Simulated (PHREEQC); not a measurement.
# Hard or scaling water: speciation

A solution holds 0.0094 mol SrCl2, 0.0018 mol Na2SO4 and 0.012 mol MgSO4 per kg of water, at 69 °C. Closed to the air; pH follows from the charge balance.

All values are PHREEQC results (ion-association model, phreeqc.dat), not measurements.

This is a speciation only: nothing precipitates in the calculation.

Task: Estimate the ionic strength, density, specific conductance.

Result: ionic strength 0.0512 mol/kgw; density 0.981 g/cm³; specific conductance 7100 µS/cm.

Task: In which forms is Mg present?

Result: Mg+2 57 %, MgSO4 43 % of the Mg.

Examples of supersaturated solids here: Celestite. Others may be too. At this temperature some constants are extrapolated from 25 °C, and those without enthalpy data are left unchanged.
